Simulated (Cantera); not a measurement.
An isothermal, constant-pressure homogeneous reactor starts with 0.447 % C₂H₆, 2.33 % O₂, 97.2 % N₂, at 1175 K and 9750 Torr.

Model: GRI-Mech 3.0 (53 species, 325 reactions), integrated in Cantera. The pressure lies above the range GRI-Mech 3.0 was tuned for (to about 10 atm).

One state of this run: x C₂H₆ = 0.00376; x O₂ = 0.0230; x CH₄ = 4.16e-6; x OH = 2.13e-7; x CH₂CO = 7.26e-6; x CO₂ = 1.65e-7; x H₂ = 0.000116. x: mole fraction; the columns are a selection and need not sum to one.

Question: Which value of t (s) does it belong to?
A. 0.0155
B. 0.517
C. 100
D. 0.00267

Answer: D, 0.00267
